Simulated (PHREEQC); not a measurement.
PHREEQC input (ion-association model, phreeqc.dat):

```
SOLUTION 1
  temp 25
  units mol/kgw
  pH 7 charge
  F 0.90368
  N(-3) 0.30078
  Si 0.15
END
```

Output (species under 1e-12 mol/kgw left out):

```
Initial solution 1.

-----------------------------Solution composition------------------------------

	Elements           Molality       Moles

	F                 9.037e-01   9.037e-01
	N(-3)             3.008e-01   3.008e-01
	Si                1.500e-01   1.500e-01

----------------------------Description of solution----------------------------

                                       pH  =   2.954      Charge balance
                                       pe  =   4.000
    Specific Conductance (µS/cm,  25°C)  = 16593
                        Density (g/cm³)  =   1.01139
                               Volume (L)  =   1.01527
                        Activity of water  =   0.992
                 Ionic strength (mol/kgw)  =   4.519e-01
                       Mass of water (kg)  =   1.000e+00
                 Total alkalinity (eq/kg)  =  -6.029e-01
                       Temperature (°C)  =  25.00
                  Electrical balance (eq)  =  -1.418e-09
 Percent error, 100*(Cat-|An|)/(Cat+|An|)  =  -0.00
                               Iterations  =  18
                                  Total H  = 1.122211e+02
                                  Total O  = 5.550755e+01

----------------------------Distribution of species----------------------------

                                               Log       Log       Log    mole V
   Species          Molality    Activity  Molality  Activity     Gamma  cm³/mol

   H+              1.447e-03   1.111e-03    -2.840    -2.954    -0.115      0.00
   OH-             1.411e-11   9.040e-12   -10.850   -11.044    -0.193     -3.01
   H2O             5.551e+01   9.922e-01     1.744    -0.003     0.000     18.07
F             9.037e-01
   SiF6-2          1.497e-01   3.337e-02    -0.825    -1.477    -0.652     44.99
   F-              2.862e-03   1.834e-03    -2.543    -2.737    -0.193     -0.71
   HF              2.753e-03   3.055e-03    -2.560    -2.515     0.045     12.50
   HF2-            2.940e-05   2.150e-05    -4.532    -4.668    -0.136     22.67
N(-3)         3.008e-01
   NH4+            3.008e-01   1.809e-01    -0.522    -0.743    -0.221     18.37
   NH3             8.360e-08   9.277e-08    -7.078    -7.033     0.045     24.42
Si            1.500e-01
   SiF6-2          1.497e-01   3.337e-02    -0.825    -1.477    -0.652     44.99
   H4SiO4          3.324e-04   3.689e-04    -3.478    -3.433     0.045     52.08
   H3SiO4-         7.445e-11   4.896e-11   -10.128   -10.310    -0.182     28.58

------------------------------Saturation indices-------------------------------

  Phase               SI** log IAP   log K(298 K,   1 atm)

  Chalcedony        0.13     -3.43   -3.55  SiO2
  H2(g)           -13.96    -17.06   -3.10  H2
  H2O(g)           -1.51     -0.00    1.50  H2O
  NH3(g)           -8.83     -7.03    1.80  NH3
  O2(g)           -55.38    -58.27   -2.89  O2
  Quartz            0.55     -3.43   -3.98  SiO2
  SiO2(a)          -0.71     -3.43   -2.71  SiO2

**For a gas, SI = log10(fugacity). Fugacity = pressure * phi / 1 atm.
  For ideal gases, phi = 1.
```

Precipitation was switched off in this run. The solution is supersaturated, for example in Quartz (slow to form), Chalcedony (slow to form), so a real one may precipitate; this is no full list. SiF6-2 is the database's only silicon fluoride. Rows of some solids may be left out of the saturation table. The pe isn't typed and stays at its default of 4, so the indices of metals, sulfur and redox gases mean little. The printed conductance leaves out ions that have no diffusion coefficient in the database.
